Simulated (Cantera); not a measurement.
# Premixed flame

A freely propagating, adiabatic, planar premixed flame of CH3OH : O2 : N2 : H2O = 1 : 1.25 : 4.7 : 2 (molar parts), equivalence ratio 1.2, unburnt at 400 K and 1.50 bar; mixture-averaged transport, grid criteria slope 0.08 and curve 0.16, no radiation.

Detailed kinetics in Cantera: GRI-Mech 3.0 (53 species, 325 reactions). GRI-Mech 3.0 was tuned for natural gas; its chemistry of methanol as a main component is partial and can be far from experiment. Burning velocities carry a grid error of a few per cent, more on coarse grids.

```tsv
z (mm)	T (K)	u (m/s)	x CH3OH	x O2	x H2O	x O	x CH2O	x H2O2
-0.996	400	0.374	0.111	0.139	0.223	<1e-8	3.22e-7	4.18e-7
-0.664	403	0.378	0.111	0.139	0.223	<1e-8	5.20e-6	4.55e-6
-0.498	415	0.392	0.110	0.137	0.223	<1e-8	3.62e-5	2.22e-5
-0.332	491	0.468	0.105	0.130	0.232	<1e-8	0.000353	0.000135
-0.166	822	0.809	0.0786	0.102	0.270	<1e-8	0.00279	0.000659
-0.0830	1133	1.14	0.0449	0.0729	0.307	6.94e-7	0.00600	0.00102
0	1469	1.52	0.00568	0.0385	0.349	0.000124	0.00402	0.000175
0.0830	1611	1.67	2.43e-5	0.0184	0.369	0.000639	5.37e-5	1.28e-6
0.166	1678	1.72	1.34e-7	0.00905	0.374	0.000702	8.07e-7	1.03e-6
0.332	1746	1.78	<1e-8	0.00356	0.376	0.000482	1.26e-8	6.47e-7
0.664	1801	1.83	<1e-8	0.00141	0.379	0.000219	<1e-8	3.25e-7
1.33	1835	1.86	<1e-8	0.000488	0.382	7.35e-5	<1e-8	1.38e-7
2.65	1851	1.88	<1e-8	0.000138	0.383	2.00e-5	<1e-8	4.79e-8
```
x: mole fraction of selected species; z is measured from the peak of heat release.

```
Property                      Value
------------------------  ---------
laminar burning velocity  37.3 cm/s
thermal thickness          0.332 mm
peak x(O)                  0.000715
peak x(CH2O)                0.00702
peak x(H2O2)                0.00103
grid points                     128
```
